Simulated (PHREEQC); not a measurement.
PHREEQC input (ion-association model, phreeqc.dat):

```
SOLUTION 1
  temp 85
  units mmol/kgw
  pH 7 charge
  Cl 0.94
  Pb 0.47
  N(5) 64
  Cu(2) 32
END
```

Output:

```
Initial solution 1.

-----------------------------Solution composition------------------------------

	Elements           Molality       Moles

	Cl                9.400e-04   9.400e-04
	Cu(2)             3.200e-02   3.200e-02
	N(5)              6.400e-02   6.400e-02
	Pb                4.700e-04   4.700e-04

----------------------------Description of solution----------------------------

                                       pH  =   3.799      Charge balance
                                       pe  =   4.000
    Specific Conductance (µS/cm,  85°C)  = 16516
                        Density (g/cm³)  =   0.97340
                               Volume (L)  =   1.03363
                        Activity of water  =   0.998
                 Ionic strength (mol/kgw)  =   9.659e-02
                       Mass of water (kg)  =   1.000e+00
                 Total alkalinity (eq/kg)  =   2.480e-18
                       Temperature (°C)  =  85.00
                  Electrical balance (eq)  =  -1.050e-17
 Percent error, 100*(Cat-|An|)/(Cat+|An|)  =  -0.00
                               Iterations  =  10
                                  Total H  = 1.110128e+02
                                  Total O  = 5.569841e+01

----------------------------Distribution of species----------------------------

                                               Log       Log       Log    mole V
   Species          Molality    Activity  Molality  Activity     Gamma  cm³/mol

   H+              1.965e-04   1.589e-04    -3.707    -3.799    -0.092      0.00
   OH-             2.722e-09   2.012e-09    -8.565    -8.696    -0.131     -4.34
   H2O             5.551e+01   9.983e-01     1.744    -0.001     0.000     18.60
Cl            9.400e-04
   Cl-             6.861e-04   5.106e-04    -3.164    -3.292    -0.128     17.56
   CuCl+           2.430e-04   1.816e-04    -3.614    -3.741    -0.126     -7.14
   PbCl+           1.079e-05   8.176e-06    -4.967    -5.087    -0.120      9.29
   CuCl2           8.359e-08   8.547e-08    -7.078    -7.068     0.010     68.41
   PbCl2           2.545e-09   2.602e-09    -8.594    -8.585     0.010     37.62
   PbCl3-          1.895e-12   1.436e-12   -11.722   -11.843    -0.120     69.53
   CuCl3-          5.019e-13   3.752e-13   -12.299   -12.426    -0.126     (0)
   PbCl4-2         1.562e-15   5.157e-16   -14.806   -15.288    -0.481    105.88
   CuCl4-2         9.018e-18   3.052e-18   -17.045   -17.515    -0.471     (0)
Cu(2)         3.200e-02
   Cu+2            3.156e-02   1.145e-02    -1.501    -1.941    -0.440    -27.49
   CuCl+           2.430e-04   1.816e-04    -3.614    -3.741    -0.126     -7.14
   Cu2(OH)2+2      9.775e-05   3.228e-05    -4.010    -4.491    -0.481     (0)
   CuOH+           9.626e-07   7.195e-07    -6.017    -6.143    -0.126     (0)
   CuCl2           8.359e-08   8.547e-08    -7.078    -7.068     0.010     68.41
   Cu(OH)2         9.236e-09   9.444e-09    -8.035    -8.025     0.010     (0)
   CuCl3-          5.019e-13   3.752e-13   -12.299   -12.426    -0.126     (0)
   CuCl4-2         9.018e-18   3.052e-18   -17.045   -17.515    -0.471     (0)
   Cu(OH)3-        4.716e-18   3.575e-18   -17.326   -17.447    -0.120     (0)
   Cu(OH)4-2       1.357e-26   4.481e-27   -25.867   -26.349    -0.481     (0)
H(0)          2.127e-19
   H2              1.063e-19   1.087e-19   -18.973   -18.964     0.010     28.57
N(5)          6.400e-02
   NO3-            6.389e-02   4.666e-02    -1.195    -1.331    -0.136     32.61
   PbNO3+          1.061e-04   8.046e-05    -3.974    -4.094    -0.120     (0)
O(0)          9.052e-39
   O2              4.526e-39   4.628e-39   -38.344   -38.335     0.010     33.36
Pb            4.700e-04
   Pb+2            3.530e-04   1.166e-04    -3.452    -3.933    -0.481    -15.79
   PbNO3+          1.061e-04   8.046e-05    -3.974    -4.094    -0.120     (0)
   PbCl+           1.079e-05   8.176e-06    -4.967    -5.087    -0.120      9.29
   PbOH+           1.884e-08   1.428e-08    -7.725    -7.845    -0.120     (0)
   PbCl2           2.545e-09   2.602e-09    -8.594    -8.585     0.010     37.62
   Pb2OH+3         4.509e-10   3.727e-11    -9.346   -10.429    -1.083     (0)
   PbCl3-          1.895e-12   1.436e-12   -11.722   -11.843    -0.120     69.53
   Pb(OH)2         3.413e-14   3.490e-14   -13.467   -13.457     0.010     (0)
   PbCl4-2         1.562e-15   5.157e-16   -14.806   -15.288    -0.481    105.88
   Pb3(OH)4+2      1.768e-17   5.838e-18   -16.752   -17.234    -0.481     (0)
   Pb(OH)3-        3.321e-21   2.517e-21   -20.479   -20.599    -0.120     (0)
   Pb(OH)4-2       1.097e-28   3.622e-29   -27.960   -28.441    -0.481     (0)

------------------------------Saturation indices-------------------------------

  Phase               SI** log IAP   log K(358 K,   1 atm)

  H2(g)           -15.84    -18.96   -3.12  H2
  H2O(g)           -0.25     -0.00    0.25  H2O
  O2(g)           -35.22    -38.33   -3.11  O2
  Pb(OH)2          -2.77      3.66    6.43  Pb(OH)2

**For a gas, SI = log10(fugacity). Fugacity = pressure * phi / 1 atm.
  For ideal gases, phi = 1.
```

This is a speciation only: nothing precipitates in the calculation. Away from 25 °C the constants follow the database's enthalpies or fits; those with neither stay at their 25 °C values. Rows of some solids may be left out of the saturation table. The pe isn't typed and stays at its default of 4, so the indices of metals, sulfur and redox gases mean little. Solids whose constants lack an enthalpy keep their 25 °C log K in the table.
